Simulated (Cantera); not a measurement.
What does this Cantera script print?

```python
import numpy as np
import cantera as ct

gas = ct.Solution("gri30.yaml")
gas.TPX = 1500, 180000, {'C2H6': 0.0024, 'O2': 0.019, 'N2': 1}
reactor = ct.IdealGasConstPressureReactor(gas, energy="off", clone=False)
net = ct.ReactorNet([reactor])
net.rtol, net.atol = 1e-08, 1e-18
show = ['C2H6', 'O2', 'HCO', 'H2O2', 'CH2CO']
times = np.geomspace(2e-06, 2, 10)

steps = ct.SolutionArray(gas, extra=["t"])
rows = []
print(f"{'t/s':>10s}{'T/K':>9s}{'P/Pa':>11s}" + "".join(f"{s:>11s}" for s in show))
for t in times:
    while net.time < t:
        t_next = net.step()
        steps.append(gas.state, t=t_next)
    rows.append([np.interp(t, steps.t, y) for y in (steps.T, steps.P, *steps(*show).X.T)])
    print(f"{t:10.3e}{rows[-1][0]:9.1f}{rows[-1][1]:11.4g}" + "".join(f"{x:11.3e}" for x in rows[-1][2:]))
rate = np.gradient(steps.T, steps.t)
print("integrator steps:", len(steps.t))
if steps.T.max() > steps.T[0] + 200:
    print(f"time of steepest temperature rise: {steps.t[rate.argmax()]:.4e} s")
gas.TPX = 1500, 180000, {'C2H6': 0.0024, 'O2': 0.019, 'N2': 1}
gas.equilibrate("TP")
print(f"equilibrium (TP): T = {gas.T:.1f} K  " + "  ".join(f"{s} {gas[s].X[0]:.3e}" for s in show))
```

Result:

```
       t/s      T/K       P/Pa       C2H6         O2        HCO       H2O2      CH2CO
 2.000e-06   1500.0    1.8e+05  2.346e-03  1.860e-02  7.618e-14  1.530e-16  6.081e-15
 9.283e-06   1500.0    1.8e+05  2.331e-03  1.860e-02  1.072e-11  8.968e-13  2.478e-11
 4.309e-05   1500.0    1.8e+05  2.031e-03  1.851e-02  6.438e-08  2.643e-08  1.287e-06
 2.000e-04   1500.0    1.8e+05  6.231e-13  1.187e-02  1.086e-08  1.705e-07  1.377e-07
 9.283e-04   1500.0    1.8e+05  3.813e-24  1.072e-02  3.098e-10  8.476e-08  1.062e-20
 4.309e-03   1500.0    1.8e+05 -4.021e-27  1.039e-02  1.361e-12  1.611e-08 -1.742e-23
 2.000e-02   1500.0    1.8e+05  8.954e-33  1.036e-02  1.976e-15  1.845e-09 -3.979e-24
 9.283e-02   1500.0    1.8e+05  2.664e-29  1.036e-02  7.379e-18  3.049e-10  3.685e-24
 4.309e-01   1500.0    1.8e+05  1.197e-35  1.036e-02  2.036e-18  1.998e-10 -1.575e-28
 2.000e+00   1500.0    1.8e+05 -4.670e-40  1.036e-02  2.032e-18  1.997e-10  8.200e-32
integrator steps: 1972
equilibrium (TP): T = 1500.0 K  C2H6 3.670e-57  O2 1.021e-02  HCO 2.055e-18  H2O2 1.983e-10  CH2CO 1.060e-35
```

Model: GRI-Mech 3.0 (53 species, 325 reactions), integrated in Cantera.
